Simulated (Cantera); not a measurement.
Cantera run:

```python
import numpy as np
import cantera as ct

gas_names = """
    C CCL CCL2 CCL3 CCL4 CH CHCL CHCL3 CH2 CH2CL2 CH3 CH3CL CH4 C2 C2CL2 C2CL4 C2CL6 C2H C2HCL
    C2H2,acetylene C2H2,vinylidene C2H3,vinyl C2H4 C2H5 C2H6 C3 C3H3,propargyl C3H4,allene C3H4,propyne
    C3H4,cyclo- C3H5,allyl C3H6,propylene C3H6,cyclo- C3H7,n-propyl C3H7,i-propyl C3H8 C4 C4H2
    C4H4,1,3-cyclo- C4H6,butadiene C4H6,2-butyne C4H6,cyclo- C4H8,1-butene C4H8,cis2-buten
    C4H8,tr2-butene C4H8,isobutene C4H8,cyclo- C4H9,n-butyl C4H9,i-butyl C4H9,s-butyl C4H9,t-butyl
    C4H10,isobutane C4H10,n-butane C5 C5H6,1,3cyclo- C5H8,cyclo- C5H10,1-pentene C5H10,cyclo-
    C5H11,pentyl C5H11,t-pentyl C5H12,n-pentane C5H12,i-pentane CH3C(CH3)2CH3 C6H2 C6H5,phenyl C6H6
    C6H10,cyclo- C6H12,1-hexene C6H12,cyclo- C6H13,n-hexyl C7H7,benzyl C7H8 C7H14,1-heptene
    C7H15,n-heptyl C7H16,n-heptane C8H8,styrene C8H10,ethylbenz C8H16,1-octene C8H17,n-octyl
    C8H18,isooctane C8H18,n-octane C9H19,n-nonyl C10H8,naphthale C10H21,n-decyl C12H9,o-bipheny
    C12H10,bipheny CL CL2 H HCL H2 Si SiC SiC2 SiC4H12 SiCL SiCL2 SiCL3 SiCL4 SiH SiHCL3 SiH2 SiH2CL2
    SiH3 SiH3CL SiH4 Si2 Si2C Si3
""".split()
cond_names = """
    C(gr) C6H6(L) C7H8(L) C8H18(L),n-octa Si(cr) Si(L) SiC(b)
""".split()


def load(file, names, dense=False):
    # The tables refer to 1 bar. Condensed volumes are neglected.
    table = {s.name: s for s in ct.Species.list_from_file(file)}
    out = []
    for n in names:
        d = dict(table[n].input_data)
        d["thermo"] = dict(d["thermo"], **{"reference-pressure": 1e5})
        if dense:
            d["equation-of-state"] = {"model": "constant-volume", "density": "1e6 g/cm^3"}
        out.append(ct.Species.from_dict(d))
    return out


gas = ct.Solution(thermo="ideal-gas", species=load("nasa_gas.yaml", gas_names))
cond = {s.name: ct.Solution(thermo="fixed-stoichiometry", species=[s], name=s.name)
        for s in load("nasa_condensed.yaml", cond_names, dense=True)}
atoms = {
    'SiH2Cl2': {'Si': 1, 'H': 2, 'CL': 2},
    'CH4': {'C': 1, 'H': 4},
    'H2': {'H': 2},
}
top_T = {'C(gr)': 4500, 'SiC(b)': 3050}  # K; cautious upper limits of use, not melting points


def equilibrate(T, P, feed):
    n = {}
    for name, mol in feed.items():
        for a, k in atoms[name].items():
            n[a] = n.get(a, 0.0) + k * mol
    gas.TPX = T, P, n
    mass = sum(n.values()) * gas.mean_molecular_weight
    gas.equilibrate("TP")
    valid = [c for c in cond.values() if c.min_temp <= T <= top_T.get(c.name, c.max_temp)]
    mix = ct.Mixture([(gas, mass / gas.mean_molecular_weight)] + [(c, 0.0) for c in valid])
    mix.T, mix.P = T, P
    mix.equilibrate("TP", solver="vcs", rtol=1e-11, max_steps=5000)
    return mix


results = []
feed = {'SiH2Cl2': 1, 'CH4': 0.091, 'H2': 1700}  # mol
T = 2325  # K
P = 2800  # Pa
mix = equilibrate(T, P, feed)
results.append((T, P, feed, dict(zip(mix.species_names, mix.species_moles))))
x = sorted(zip(gas.X, gas.species_names), reverse=True)
print(f"T = {T:g} K  P = {P:g} Pa  gas = {mix.phase_moles(0):.4g} mol")
print("   x: " + "  ".join(f"{s} {v:.3e}" for v, s in x if v > 1e-06))
print("   condensed (mol): " + ("  ".join(f"{mix.phase(i).name} {mix.phase_moles(i):.4g}"
      for i in range(1, mix.n_phases) if mix.phase_moles(i) > 1e-12) or "none"))
```

It prints:

```
T = 2325 K  P = 2800 Pa  gas = 1759 mol
   x: H2 9.347e-01  H 6.356e-02  HCL 1.083e-03  Si 5.301e-04  CL 5.291e-05  SiH 3.014e-05  C2H2,acetylene 2.473e-05  SiH2 6.201e-06
   condensed (mol): none
```

Equilibrium computed with Cantera from the NASA thermochemical tables; the gas is ideal and each condensed phase is pure.
